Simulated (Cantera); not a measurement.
An isothermal, constant-pressure homogeneous reactor starts with CH₄ : CO₂ = 1 : 1.5 (molar parts), at 1625 K and 750 Torr. Integrator tolerance rtol = 1e-08.

Cantera simulation using GRI-Mech 3.0 (53 species, 325 reactions); the numbers are that mechanism's predictions, not measurements.

| quantity | before | after |
|---|---|---|
| x(CH₄) at 2.00 s | 0.0155 (gas-phase equilibrium 3.66e-7) | 0.00162 (gas-phase equilibrium 4.02e-10) |
| x(CO₂) at 2.00 s | 0.0732 (gas-phase equilibrium 0.0348) | 0.397 (gas-phase equilibrium 0.388) |
| x(H₂O₂) at 2.00 s | <1e-12 (gas-phase equilibrium <1e-12) | 1.72e-12 (gas-phase equilibrium 1.88e-12) |
| x(C₂H₄) at 2.00 s | 0.000941 (gas-phase equilibrium 1.47e-12) | 9.34e-6 (gas-phase equilibrium <1e-12) |
| x(CH₂O) at 2.00 s | 3.83e-7 (gas-phase equilibrium 8.19e-8) | 9.02e-7 (gas-phase equilibrium 9.06e-9) |
| x(CH₂CO) at 2.00 s | 1.34e-5 (gas-phase equilibrium 2.46e-11) | 2.54e-6 (gas-phase equilibrium <1e-12) |
| x(C₂H₆) at 2.00 s | 3.24e-6 (gas-phase equilibrium <1e-12) | 1.84e-7 (gas-phase equilibrium <1e-12) |

### Question
What was changed between the two runs?
(A) CO2 1.5 to 6 parts
(B) temperature 1625 to 1975 K
(C) temperature 1625 to 1325 K
(D) temperature 1625 to 2000 K

### Answer
A, CO2 1.5 to 6 parts
